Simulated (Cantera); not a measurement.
**Dilute partial oxidation**

An isothermal, constant-pressure homogeneous reactor starts with 2.48 % C2H4, 2.10 % O2, 95.4 % N2, equivalence ratio 3.5, at 1275 K and 2.50 bar.

Detailed kinetics in Cantera: GRI-Mech 3.0 (53 species, 325 reactions). GRI-Mech 3.0 was tuned for natural gas; its chemistry of ethylene as a main component is partial and can be far from experiment. The temperature is held fixed by assumption; the heat of reaction is taken as removed at once.

```csv
t (s),x C2H4,x O2,x HCO,x C2H6,x CO2
2.00e-5,0.0248,0.0210,4.91e-12,<1e-12,<1e-12
5.91e-5,0.0248,0.0210,2.05e-10,<1e-12,<1e-12
0.000175,0.0208,0.0174,1.18e-5,0.000133,9.66e-5
0.000516,0.0109,0.00577,9.92e-7,0.000413,0.000745
0.00152,0.00824,0.00259,1.79e-7,0.000355,0.00101
0.00451,0.00644,0.00101,3.05e-8,0.000210,0.00117
0.0133,0.00502,0.000347,4.28e-9,9.04e-5,0.00125
0.0393,0.00382,0.000113,6.39e-10,3.38e-5,0.00130
0.116,0.00283,3.33e-5,1.34e-10,1.36e-5,0.00135
0.344,0.00205,7.41e-6,4.73e-11,6.21e-6,0.00140
1.02,0.00151,6.69e-7,2.95e-11,3.62e-6,0.00148
3.00,0.00132,2.41e-9,2.70e-11,3.10e-6,0.00167
```
x: mole fraction; the columns are a selection and need not sum to one.

Equilibrium at this temperature and pressure: C2H4 4.39e-5, O2 <1e-12, HCO 4.32e-11, C2H6 2.81e-7, CO2 3.26e-7 (gas phase only).
